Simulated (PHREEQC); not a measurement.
Part of a PHREEQC output (ion-association model, phreeqc.dat) (species under 1e-09 mol/kgw left out):

```
Initial solution 1.

-----------------------------Solution composition------------------------------

	Elements           Molality       Moles

	F                 1.500e-01   1.500e-01
	K                 5.700e-02   5.700e-02

----------------------------Description of solution----------------------------

                                       pH  =   3.288      Charge balance
                                       pe  =   4.000
    Specific Conductance (µS/cm,  81°C)  = 14658
                        Density (g/cm³)  =   0.97440
                               Volume (L)  =   1.03158
                        Activity of water  =   0.997
                 Ionic strength (mol/kgw)  =   5.762e-02
                       Mass of water (kg)  =   1.000e+00
                 Total alkalinity (eq/kg)  =  -9.300e-02
                       Temperature (°C)  =  81.00
                  Electrical balance (eq)  =  -7.968e-13
 Percent error, 100*(Cat-|An|)/(Cat+|An|)  =  -0.00
                               Iterations  =   8
                                  Total H  = 1.111054e+02
                                  Total O  = 5.550622e+01

----------------------------Distribution of species----------------------------

                                               Log       Log       Log    mole V
   Species          Molality    Activity  Molality  Activity     Gamma  cm³/mol

   H+              6.192e-04   5.158e-04    -3.208    -3.288    -0.079      0.00
   H2O             5.551e+01   9.967e-01     1.744    -0.001     0.000     18.55
F             1.500e-01
   HF              7.799e-02   7.903e-02    -1.108    -1.102     0.006     13.91
   F-              4.322e-02   3.379e-02    -1.364    -1.471    -0.107     -2.40
   HF2-            1.439e-02   1.141e-02    -1.842    -1.943    -0.101     22.57
K             5.700e-02
   K+              5.700e-02   4.464e-02    -1.244    -1.350    -0.106     10.20

------------------------------Saturation indices-------------------------------

  Phase               SI** log IAP   log K(354 K,   1 atm)

  H2(g)           -14.80    -17.93   -3.13  H2
  H2O(g)           -0.32     -0.00    0.32  H2O
  O2(g)           -38.20    -41.31   -3.11  O2

**For a gas, SI = log10(fugacity). Fugacity = pressure * phi / 1 atm.
  For ideal gases, phi = 1.
```

Task: What share of the F does its main species hold, and what mean charge does dissolved F carry?

Result: HF holds 52 % of the F; over all its species the charge per F is -0.38.

Precipitation was switched off in this run. Complexes and solids missing from the database can't appear. Constants without temperature data keep their 25 °C values here. Rows of some solids may be left out of the saturation table. The pe isn't typed and stays at its default of 4, so the indices of metals, sulfur and redox gases mean little. The printed conductance leaves out ions that have no diffusion coefficient in the database. Solids whose constants lack an enthalpy keep their 25 °C log K in the table.
